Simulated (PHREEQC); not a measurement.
Part of a PHREEQC output (ion-association model, phreeqc.dat) (species under 1e-09 mol/kgw left out):

```
Initial solution 1.

-----------------------------Solution composition------------------------------

	Elements           Molality       Moles

	Cl                2.300e-03   2.300e-03
	Li                2.300e-03   2.300e-03
	Na                5.400e-03   5.400e-03
	S(6)              2.700e-03   2.700e-03

----------------------------Description of solution----------------------------

                                       pH  =   7.029      Charge balance
                                       pe  =   4.000
    Specific Conductance (µS/cm,  25°C)  = 862
                        Density (g/cm³)  =   0.99745
                               Volume (L)  =   1.00304
                        Activity of water  =   1.000
                 Ionic strength (mol/kgw)  =   1.027e-02
                       Mass of water (kg)  =   1.000e+00
                 Total alkalinity (eq/kg)  =   2.746e-19
                       Temperature (°C)  =  25.00
                  Electrical balance (eq)  =  -2.543e-12
 Percent error, 100*(Cat-|An|)/(Cat+|An|)  =  -0.00
                               Iterations  =   3
                                  Total H  = 1.110124e+02
                                  Total O  = 5.551702e+01

----------------------------Distribution of species----------------------------

                                               Log       Log       Log    mole V
   Species          Molality    Activity  Molality  Activity     Gamma  cm³/mol

   OH-             1.203e-07   1.081e-07    -6.920    -6.966    -0.046     -4.03
   H+              1.026e-07   9.360e-08    -6.989    -7.029    -0.040      0.00
   H2O             5.551e+01   9.998e-01     1.744    -0.000     0.000     18.07
Cl            2.300e-03
   Cl-             2.300e-03   2.069e-03    -2.638    -2.684    -0.046     18.14
Li            2.300e-03
   Li+             2.283e-03   2.067e-03    -2.642    -2.685    -0.043     -1.34
   LiSO4-          1.749e-05   1.580e-05    -4.757    -4.801    -0.044     (0)
Na            5.400e-03
   Na+             5.353e-03   4.830e-03    -2.271    -2.316    -0.045     -1.38
   NaSO4-          4.688e-05   4.238e-05    -4.329    -4.373    -0.044     14.34
S(6)          2.700e-03
   SO4-2           2.636e-03   1.751e-03    -2.579    -2.757    -0.178     14.78
   NaSO4-          4.688e-05   4.238e-05    -4.329    -4.373    -0.044     14.34
   LiSO4-          1.749e-05   1.580e-05    -4.757    -4.801    -0.044     (0)
   HSO4-           1.769e-08   1.593e-08    -7.752    -7.798    -0.045     40.34

------------------------------Saturation indices-------------------------------

  Phase               SI** log IAP   log K(298 K,   1 atm)

  H2(g)           -22.11    -25.21   -3.10  H2
  H2O(g)           -1.50     -0.00    1.50  H2O
  Halite           -6.57     -5.00    1.57  NaCl
  O2(g)           -39.07    -41.97   -2.89  O2

**For a gas, SI = log10(fugacity). Fugacity = pressure * phi / 1 atm.
  For ideal gases, phi = 1.
```

Q: What share of the S does its main species hold, and what mean charge does dissolved S carry?

A: SO4-2 holds 98 % of the S; over all its species the charge per S is -1.98.

This is a speciation only: nothing precipitates in the calculation. Complexes and solids missing from the database can't appear. Rows of some solids may be left out of the saturation table. The pe isn't typed and stays at its default of 4, so the indices of metals, sulfur and redox gases mean little.
